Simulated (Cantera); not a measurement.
A perfectly stirred reactor is fed with C₂H₆ : O₂ : N₂ = 0.0098 : 0.033 : 1 (molar parts), equivalence ratio 1.0, at 710000 Pa; it is held at 1300 K, and followed from long to short residence time.

Cantera simulation using GRI-Mech 3.0 (53 species, 325 reactions); the numbers are that mechanism's predictions, not measurements. The temperature is held fixed by assumption; the heat of reaction is taken as removed at once.

### Question
What does this change do: O2 0.033 to 0.015 parts?

### Answer
| quantity | before | after |
|---|---|---|
| x(C₂H₆) at τ = 1.70 s | 5.11e-6 | 3.67e-5 |
| x(O₂) at τ = 1.70 s | 0.000263 | 0.000246 |
| x(OH) at τ = 1.70 s | 7.94e-7 | 9.70e-9 |
| x(CO₂) at τ = 1.70 s | 0.0170 | 0.00375 |
| x(H₂O₂) at τ = 1.70 s | 2.45e-9 | 1.72e-9 |
| x(C₂H₆) at τ = 28.0 ms | 5.00e-5 | 0.000285 |
| x(O₂) at τ = 28.0 ms | 0.00261 | 0.00169 |
| x(OH) at τ = 28.0 ms | 5.14e-6 | 1.89e-7 |
| x(CO₂) at τ = 28.0 ms | 0.0134 | 0.00192 |
| x(H₂O₂) at τ = 28.0 ms | 1.07e-7 | 4.62e-8 |

### Question
What does this change do: temperature 1300 to 948 K?

### Answer
| quantity | before | after |
|---|---|---|
| x(C₂H₆) at τ = 1.70 s | 5.11e-6 | 0.000170 |
| x(O₂) at τ = 1.70 s | 0.000263 | 0.00373 |
| x(OH) at τ = 1.70 s | 7.94e-7 | 6.78e-8 |
| x(CO₂) at τ = 1.70 s | 0.0170 | 0.0125 |
| x(H₂O₂) at τ = 1.70 s | 2.45e-9 | 3.26e-5 |
| x(C₂H₆) at τ = 28.0 ms | 5.00e-5 | 0.00940 |
| x(O₂) at τ = 28.0 ms | 0.00261 | 0.0316 |
| x(OH) at τ = 28.0 ms | 5.14e-6 | <1e-12 |
| x(CO₂) at τ = 28.0 ms | 0.0134 | <1e-12 |
| x(H₂O₂) at τ = 28.0 ms | 1.07e-7 | 1.49e-9 |
